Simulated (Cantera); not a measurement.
Input (Python, Cantera) and output of one run.

```python
import numpy as np
import cantera as ct

gas_names = """
    C CCL CCL2 CCL3 CCL4 CH CHCL CHCL3 CH2 CH2CL2 CH3 CH3CL CH4 C2 C2CL2 C2CL4 C2CL6 C2H C2HCL
    C2H2,acetylene C2H2,vinylidene C2H3,vinyl C2H4 C2H5 C2H6 C3 C3H3,propargyl C3H4,allene C3H4,propyne
    C3H4,cyclo- C3H5,allyl C3H6,propylene C3H6,cyclo- C3H7,n-propyl C3H7,i-propyl C3H8 C4 C4H2
    C4H4,1,3-cyclo- C4H6,butadiene C4H6,2-butyne C4H6,cyclo- C4H8,1-butene C4H8,cis2-buten
    C4H8,tr2-butene C4H8,isobutene C4H8,cyclo- C4H9,n-butyl C4H9,i-butyl C4H9,s-butyl C4H9,t-butyl
    C4H10,isobutane C4H10,n-butane C5 C5H6,1,3cyclo- C5H8,cyclo- C5H10,1-pentene C5H10,cyclo-
    C5H11,pentyl C5H11,t-pentyl C5H12,n-pentane C5H12,i-pentane CH3C(CH3)2CH3 C6H2 C6H5,phenyl C6H6
    C6H10,cyclo- C6H12,1-hexene C6H12,cyclo- C6H13,n-hexyl C7H7,benzyl C7H8 C7H14,1-heptene
    C7H15,n-heptyl C7H16,n-heptane C8H8,styrene C8H10,ethylbenz C8H16,1-octene C8H17,n-octyl
    C8H18,isooctane C8H18,n-octane C9H19,n-nonyl C10H8,naphthale C10H21,n-decyl C12H9,o-bipheny
    C12H10,bipheny CL CL2 H HCL H2
""".split()
cond_names = """
    C(gr) C6H6(L) C7H8(L) C8H18(L),n-octa
""".split()


def load(file, names, dense=False):
    # The tables refer to 1 bar. Condensed volumes are neglected.
    table = {s.name: s for s in ct.Species.list_from_file(file)}
    out = []
    for n in names:
        d = dict(table[n].input_data)
        d["thermo"] = dict(d["thermo"], **{"reference-pressure": 1e5})
        if dense:
            d["equation-of-state"] = {"model": "constant-volume", "density": "1e6 g/cm^3"}
        out.append(ct.Species.from_dict(d))
    return out


gas = ct.Solution(thermo="ideal-gas", species=load("nasa_gas.yaml", gas_names))
cond = {s.name: ct.Solution(thermo="fixed-stoichiometry", species=[s], name=s.name)
        for s in load("nasa_condensed.yaml", cond_names, dense=True)}
atoms = {
    'CCl4': {'C': 1, 'CL': 4},
    'H2': {'H': 2},
}
top_T = {'C(gr)': 4500}  # K; cautious upper limits of use, not melting points


def equilibrate(T, P, feed):
    n = {}
    for name, mol in feed.items():
        for a, k in atoms[name].items():
            n[a] = n.get(a, 0.0) + k * mol
    gas.TPX = T, P, n
    mass = sum(n.values()) * gas.mean_molecular_weight
    gas.equilibrate("TP")
    valid = [c for c in cond.values() if c.min_temp <= T <= top_T.get(c.name, c.max_temp)]
    mix = ct.Mixture([(gas, mass / gas.mean_molecular_weight)] + [(c, 0.0) for c in valid])
    mix.T, mix.P = T, P
    mix.equilibrate("TP", solver="vcs", rtol=1e-11, max_steps=5000)
    return mix


results = []
T = 3248  # K
P = 2200  # Pa
for m in [0.14, 0.19, 0.26, 0.36, 0.5, 0.69, 0.96, 1.3, 1.8]:
    feed = {'CCl4': 1, 'H2': m}  # mol
    mix = equilibrate(T, P, feed)
    results.append((T, P, feed, dict(zip(mix.species_names, mix.species_moles))))
    x = sorted(zip(gas.X, gas.species_names), reverse=True)
    print(f"T = {T:g} K  P = {P:g} Pa  n(H2) = {m:g} mol  gas = {mix.phase_moles(0):.4g} mol")
    print("   x: " + "  ".join(f"{s} {v:.3e}" for v, s in x if v > 1e-06))
    print("   condensed (mol): " + ("  ".join(f"{mix.phase(i).name} {mix.phase_moles(i):.4g}"
          for i in range(1, mix.n_phases) if mix.phase_moles(i) > 1e-12) or "none"))
```

Output:

```
T = 3248 K  P = 2200 Pa  n(H2) = 0.14 mol  gas = 4.604 mol
   x: CL 8.558e-01  C3 5.895e-02  H 4.637e-02  C 1.452e-02  HCL 1.275e-02  C2 8.804e-03  C5 1.102e-03  C2H 6.804e-04  H2 4.638e-04  C4 2.748e-04  CCL 1.282e-04  CL2 8.014e-05  C2H2,acetylene 2.859e-05  C2HCL 2.277e-05  CH 1.429e-05  C2CL2 3.370e-06
   condensed (mol): none
T = 3248 K  P = 2200 Pa  n(H2) = 0.19 mol  gas = 4.682 mol
   x: CL 8.373e-01  H 6.183e-02  C3 5.776e-02  HCL 1.663e-02  C 1.442e-02  C2 8.685e-03  C5 1.065e-03  C2H 8.949e-04  H2 8.246e-04  C4 2.674e-04  CCL 1.245e-04  CL2 7.672e-05  C2H2,acetylene 5.013e-05  C2HCL 2.930e-05  CH 1.893e-05  C2CL2 3.182e-06  C4H2 1.272e-06
   condensed (mol): none
T = 3248 K  P = 2200 Pa  n(H2) = 0.26 mol  gas = 4.793 mol
   x: CL 8.127e-01  H 8.257e-02  C3 5.614e-02  HCL 2.156e-02  C 1.429e-02  C2 8.522e-03  H2 1.471e-03  C2H 1.173e-03  C5 1.016e-03  C4 2.575e-04  CCL 1.197e-04  C2H2,acetylene 8.775e-05  CL2 7.226e-05  C2HCL 3.727e-05  CH 2.504e-05  C2CL2 2.941e-06  C4H2 2.185e-06
   condensed (mol): none
T = 3248 K  P = 2200 Pa  n(H2) = 0.36 mol  gas = 4.953 mol
   x: CL 7.797e-01  H 1.105e-01  C3 5.395e-02  HCL 2.768e-02  C 1.410e-02  C2 8.299e-03  H2 2.634e-03  C2H 1.529e-03  C5 9.506e-04  C4 2.442e-04  C2H2,acetylene 1.530e-04  CCL 1.134e-04  CL2 6.652e-05  C2HCL 4.660e-05  CH 3.307e-05  C4H2 3.711e-06  C2CL2 2.637e-06
   condensed (mol): none
T = 3248 K  P = 2200 Pa  n(H2) = 0.5 mol  gas = 5.178 mol
   x: CL 7.375e-01  H 1.466e-01  C3 5.110e-02  HCL 3.473e-02  C 1.385e-02  C2 8.004e-03  H2 4.634e-03  C2H 1.955e-03  C5 8.683e-04  C2H2,acetylene 2.596e-04  C4 2.271e-04  CCL 1.053e-04  CL2 5.952e-05  C2HCL 5.639e-05  CH 4.307e-05  C4H2 6.072e-06  C2CL2 2.275e-06  C2H2,vinylidene 1.385e-06
   condensed (mol): none
T = 3248 K  P = 2200 Pa  n(H2) = 0.69 mol  gas = 5.486 mol
   x: CL 6.868e-01  H 1.905e-01  C3 4.760e-02  HCL 4.203e-02  C 1.352e-02  H2 7.826e-03  C2 7.634e-03  C2H 2.423e-03  C5 7.714e-04  C2H2,acetylene 4.182e-04  C4 2.066e-04  CCL 9.578e-05  C2HCL 6.509e-05  CH 5.467e-05  CL2 5.162e-05  C4H2 9.329e-06  C2H2,vinylidene 2.230e-06  C2CL2 1.882e-06  CH2 1.168e-06  CHCL 1.019e-06
   condensed (mol): none
T = 3248 K  P = 2200 Pa  n(H2) = 0.96 mol  gas = 5.929 mol
   x: CL 6.253e-01  H 2.445e-01  HCL 4.912e-02  C3 4.324e-02  C 1.310e-02  H2 1.290e-02  C2 7.161e-03  C2H 2.918e-03  C5 6.574e-04  C2H2,acetylene 6.466e-04  C4 1.818e-04  CCL 8.445e-05  C2HCL 7.136e-05  CH 6.797e-05  CL2 4.278e-05  C4H2 1.353e-05  C2H2,vinylidene 3.448e-06  CH2 1.864e-06  C2CL2 1.463e-06  CHCL 1.153e-06
   condensed (mol): none
T = 3248 K  P = 2200 Pa  n(H2) = 1.3 mol  gas = 6.493 mol
   x: CL 5.614e-01  H 3.015e-01  HCL 5.438e-02  C3 3.863e-02  H2 1.961e-02  C 1.261e-02  C2 6.641e-03  C2H 3.337e-03  C2H2,acetylene 9.115e-04  C5 5.446e-04  C4 1.564e-04  CH 8.071e-05  C2HCL 7.327e-05  CCL 7.303e-05  CL2 3.449e-05  C4H2 1.769e-05  C2H2,vinylidene 4.861e-06  CH2 2.729e-06  CHCL 1.229e-06  C2CL2 1.094e-06
   condensed (mol): none
T = 3248 K  P = 2200 Pa  n(H2) = 1.8 mol  gas = 7.331 mol
   x: CL 4.877e-01  H 3.684e-01  HCL 5.772e-02  C3 3.318e-02  H2 2.928e-02  C 1.199e-02  C2 6.002e-03  C2H 3.685e-03  C2H2,acetylene 1.230e-03  C5 4.228e-04  C4 1.277e-04  CH 9.376e-05  C2HCL 7.028e-05  CCL 6.030e-05  CL2 2.603e-05  C4H2 2.157e-05  C2H2,vinylidene 6.560e-06  CH2 3.874e-06  CHCL 1.240e-06
   condensed (mol): none
```

Cantera equilibrium calculation (NASA polynomials, part measured and part estimated; ideal gas, pure solids and liquids). The tables' values for CCl are old estimates; treat these amounts as uncertain.
